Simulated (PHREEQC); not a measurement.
Synthetic water in mmol/kgw, 45 °C, pH 7.95, pe 10.7:

```csv
constituent,mmol/kgw
Na,145
K,19.5
Ca,2.93
Mg,3.69
Cl,177
S(6),0.559
Alkalinity (meq/kgw),0.0565
Li,5.5
N(5),0.987
Zn,0.163
Si,0.0689
Ba,0.02
```

Cl is adjusted to close the charge balance.
Valence states are taken as typed.

The numbers come from PHREEQC with the ion-association model, phreeqc.dat.

| Property | Value |
|---|---|
| ionic strength | 0.190 mol/kgw |
| activity of water | 0.994 |
| specific conductance | 27500 µS/cm |
| density | 0.998 g/cm³ |

```tsv
species	molality	activity	log γ
Cl-	0.181	0.129	-0.148
Na+	0.145	0.107	-0.130
K+	0.0195	0.0138	-0.150
Li+	0.00550	0.00414	-0.124
Mg+2	0.00364	0.00122	-0.476
Ca+2	0.00291	0.000911	-0.504
NO3-	0.000987	0.000681	-0.161
SO4-2	0.000379	0.000109	-0.543
```

This is a speciation only: nothing precipitates in the calculation. The solution is supersaturated, for example in Barite, so a real one may precipitate; this is no full list. Species that the database lacks are ignored. Constants without temperature data keep their 25 °C values here.
